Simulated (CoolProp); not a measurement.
A single-stage vapour-compression cycle with isopentane: evaporating at 294.15 K (dew point), condensing at 346.15 K (bubble point), superheat 8 K, subcooling 2 K, compressor efficiency 0.75, no pressure losses. Each further row changes one setting.

Values from CoolProp's reference Helmholtz-energy equation of state, Lemmon 2006. It is a short technical equation, of lower accuracy than the large ones.

| case | cooling COP | pressure ratio | discharge temperature (K) | refrigerating effect (kJ/kg) | volumetric capacity (kJ/m³) |
|---|---|---|---|---|---|
| as stated | 3.36 | 4.84 | 348.7 | 242 | 573 |
| evaporating temperature 299.15 K | 3.88 | 4.05 | 348.8 | 250 | 698 |
| condensing temperature 341.15 K | 3.84 | 4.26 | 344.8 | 255 | 602 |
| subcooling 7 K | 3.53 | 4.84 | 348.7 | 255 | 602 |
| superheat 18 K | 3.45 | 4.84 | 358.7 | 260 | 591 |
| compressor efficiency 0.65 | 2.91 | 4.84 | 354.2 | 242 | 573 |
